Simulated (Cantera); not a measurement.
A closed system holds: 1 mol Ti(NMe2)4, 35 mol NH3, 430 mol H2, 45 mol N2, at 1377 °C and 750 Torr.

Cantera equilibrium calculation (NASA polynomials, part measured and part estimated; ideal gas, pure solids and liquids). Candidate condensed phases: C, C6H6, C7H8, C8H18, Ti, TiC, TiN; 93 gas species. The feed counts by its element totals alone. TiN: taken at fixed stoichiometry. Rates play no part.

Base state: H2 0.884, N2 0.114, CH4 0.00104, HCN 0.000878, H 8.54e-5, C2H2 (acetylene) 4.03e-5, HNC 2.31e-5, NH3 1.15e-5 (mole fractions); condensed: C(graphite) + TiN(s).

Q: What changes in the equilibrium state with this change: Ti(NMe2)4 replaced by Ti(OiPr)4?

A: 
```tsv
species	before	after
H2	0.884	0.881
N2	0.114	0.110
CO	0	0.00711
NH3	1.15e-5	1.13e-5
HCN	0.000878	0.000860
HNC	2.31e-5	2.26e-5
CH4	0.00104	0.00103
C(graphite), mol	6.87	6.88
TiN(s), mol	1.00	1.00
```
Further candidate phases: H2O, TiO, TiO2, Ti2O3, Ti3O5, Ti4O7.
